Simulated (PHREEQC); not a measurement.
1.7 g of hydrous ferric oxide (600 m²/g; 0.2 weak and 0.005 strong sites per Fe, Dzombak-Morel constants, diffuse double layer) in 1 kg of water with 0.05 mol/kgw of an inert sodium salt and 5.2e-05 mol CdCl2, 1.3e-05 mol Ag2SO4 and 0.0066 mol NaF, at 25 °C; the pH is set by adding NaOH or the inert anion's acid. Oxygen alone is held at its pressure in air (log pO2 = -0.68). No CO2 enters from the air. No solid was allowed to form.

The numbers come from PHREEQC with the ion-association model, wateq4f.dat.

**Question.** Predict Cd sorbed (%), S sorbed (%), Ag sorbed (%) at pH = 3.38, 5.25.

**Answer.** 
```csv
pH,Cd sorbed (%),S sorbed (%),Ag sorbed (%)
3.38,0.0,77.6,0.0
5.25,13.2,44.5,3.3
```

Along this series the solution becomes supersaturated in solids that the run did not let form, among them Cerargyrite. The oxide is taken as insoluble; below pH 4 it would dissolve.
